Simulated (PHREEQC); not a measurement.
Part of a PHREEQC output (ion-association model, wateq4f.dat) (species under 1e-09 mol/kgw left out):

```
Initial solution 1.

-----------------------------Solution composition------------------------------

	Elements           Molality       Moles

	N(5)              1.800e+00   1.800e+00
	P                 6.100e-03   6.100e-03

----------------------------Description of solution----------------------------

                                       pH  =  -0.118      Charge balance
                                       pe  =   4.000
                        Activity of water  =   0.939
                 Ionic strength (mol/kgw)  =   1.800e+00
                       Mass of water (kg)  =   1.000e+00
                 Total alkalinity (eq/kg)  =  -1.806e+00
                       Temperature (°C)  =  25.00
                  Electrical balance (eq)  =  -2.345e-13
 Percent error, 100*(Cat-|An|)/(Cat+|An|)  =  -0.00
                               Iterations  =  12
                                  Total H  = 1.128307e+02
                                  Total O  = 6.093062e+01

----------------------------Distribution of species----------------------------

                                               Log       Log       Log    mole V
   Species          Molality    Activity  Molality  Activity     Gamma  cm³/mol

   H+              1.800e+00   1.311e+00     0.255     0.118    -0.138      0.00
   H2O             5.551e+01   9.387e-01     1.744    -0.027     0.000     18.07
N(5)          1.800e+00
   NO3-            1.800e+00   9.133e-01     0.255    -0.039    -0.295     (0)
P             6.100e-03
   H3PO4           6.025e-03   9.119e-03    -2.220    -2.040     0.180     (0)
   H2PO4-          7.532e-05   4.725e-05    -4.123    -4.326    -0.202     (0)

------------------------------Saturation indices-------------------------------

  Phase               SI** log IAP   log K(298 K,   1 atm)

  H2(g)            -7.76    -10.91   -3.15  H2
  H2O(g)           -1.54     -0.03    1.51  H2O
  O2(g)           -67.71    -70.60   -2.89  O2

**For a gas, SI = log10(fugacity). Fugacity = pressure * phi / 1 atm.
  For ideal gases, phi = 1.
```

### Question
What share of the P does its main species hold, and what mean charge does dissolved P carry?

### Answer
H3PO4 holds 99 % of the P; over all its species the charge per P is -0.01.

Precipitation was switched off in this run. Caution: at this ionic strength the ion-association model is outside its range; a Pitzer model would be the better tool where its parameters exist. Complexes and solids missing from the database can't appear. H3PO4, which wateq4f.dat lacks, is added to it with the constant of phreeqc.dat. Rows of some solids may be left out of the saturation table. The pe isn't typed and stays at its default of 4, so the indices of metals, sulfur and redox gases mean little.
